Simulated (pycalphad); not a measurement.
An equivalent pycalphad script:

```python
from pycalphad import Database, equilibrium, calculate, variables as v
import numpy as np
db = Database('COST507.tdb')
comps = ['AL', 'N', 'VA']
phases = ['ALN', 'FCC_A1', 'GAS', 'LIQUID']
from pycalphad.mapping import BinaryStrategy
m = BinaryStrategy(db, comps, phases, {v.X('N'): (0, 1, 0.02), v.T: (500, 2900, 10), v.P: 101325, v.N: 1})
m.do_map()
```

Computed with pycalphad from the COST 507 light-alloy database (1999), at 1 atm. These are 1990s assessments: newer ones move some temperatures and phases. Diffusion is slow at the low end, where real alloys seldom reach equilibrium.

Three-phase equilibria found:

```
type        reaction on cooling  T (°C)  N in phase 1 (wt.%)  N in phase 2 (wt.%)  N in phase 3 (wt.%)
--------  ---------------------  ------  -------------------  -------------------  -------------------
eutectic  LIQUID → FCC_A1 + ALN   660.3                <0.01                <0.01                 34.2
```

Phases 1 to 3 are ordered by rising N content. The map covers 227 °C to 2627 °C; reactions that its mapper missed or could not classify are not listed.

Database names, with the compositions (at.%) that they take in these runs: ALN: Al 50 N 50. FCC_A1 is fcc.
